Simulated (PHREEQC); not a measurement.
Part of a PHREEQC output (ion-association model, phreeqc.dat) (species under 1e-09 mol/kgw left out):

```
Initial solution 1.

-----------------------------Solution composition------------------------------

	Elements           Molality       Moles

	C(4)              6.525e-06   6.525e-06  Equilibrium with CO2(g)
	F                 1.372e-01   1.372e-01
	N(-3)             7.200e-03   7.200e-03
	S(6)              1.600e-03   1.600e-03

----------------------------Description of solution----------------------------

                                       pH  =   2.207      Charge balance
                                       pe  =   4.000
    Specific Conductance (µS/cm,  60°C)  = 6173
                        Density (g/cm³)  =   0.98432
                               Volume (L)  =   1.01900
                        Activity of water  =   0.997
                 Ionic strength (mol/kgw)  =   1.490e-02
                       Mass of water (kg)  =   1.000e+00
                 Total alkalinity (eq/kg)  =  -1.332e-01
                       Total CO2 (mol/kg)  =   6.525e-06
                       Temperature (°C)  =  60.00
                  Electrical balance (eq)  =   2.080e-12
 Percent error, 100*(Cat-|An|)/(Cat+|An|)  =   0.00
                               Iterations  =  16
                                  Total H  = 1.111744e+02
                                  Total O  = 5.551263e+01

----------------------------Distribution of species----------------------------

                                               Log       Log       Log    mole V
   Species          Molality    Activity  Molality  Activity     Gamma  cm³/mol

   H+              6.952e-03   6.215e-03    -2.158    -2.207    -0.049      0.00
   H2O             5.551e+01   9.975e-01     1.744    -0.001     0.000     18.32
C(4)          6.525e-06
   CO2             6.525e-06   6.547e-06    -5.185    -5.184     0.001     36.19
F             1.372e-01
   HF              1.214e-01   1.218e-01    -0.916    -0.914     0.001     13.56
   F-              7.642e-03   6.682e-03    -2.117    -2.175    -0.058     -1.68
   HF2-            4.078e-03   3.577e-03    -2.390    -2.446    -0.057     22.72
N(-3)         7.200e-03
   NH4+            7.157e-03   6.227e-03    -2.145    -2.206    -0.060     18.34
   NH4SO4-         4.328e-05   3.797e-05    -4.364    -4.421    -0.057     44.69
   NH3             5.146e-09   5.164e-09    -8.289    -8.287     0.001     24.80
S(6)          1.600e-03
   SO4-2           7.890e-04   4.733e-04    -3.103    -3.325    -0.222     16.47
   HSO4-           7.677e-04   6.734e-04    -3.115    -3.172    -0.057     41.50
   NH4SO4-         4.328e-05   3.797e-05    -4.364    -4.421    -0.057     44.69

------------------------------Saturation indices-------------------------------

  Phase               SI** log IAP   log K(333 K,   1 atm)

  CO2(g)           -3.40     -5.18   -1.78  CO2	 Pressure   0.0 atm, phi 1.000
  H2(g)           -12.56    -15.70   -3.14  H2
  H2O(g)           -0.71     -0.00    0.71  H2O
  NH3(g)           -9.44     -8.29    1.16  NH3
  O2(g)           -47.81    -50.88   -3.06  O2

**For a gas, SI = log10(fugacity). Fugacity = pressure * phi / 1 atm.
  For ideal gases, phi = 1.
```

Question: What share of the F does its main species hold, and what mean charge does dissolved F carry?

Answer: HF holds 88 % of the F; over all its species the charge per F is -0.09.

No solid was allowed to form. Constants without temperature data keep their 25 °C values here. Rows of some solids may be left out of the saturation table. The pe isn't typed and stays at its default of 4, so the indices of metals, sulfur and redox gases mean little. The printed conductance leaves out ions that have no diffusion coefficient in the database. Solids whose constants lack an enthalpy keep their 25 °C log K in the table.
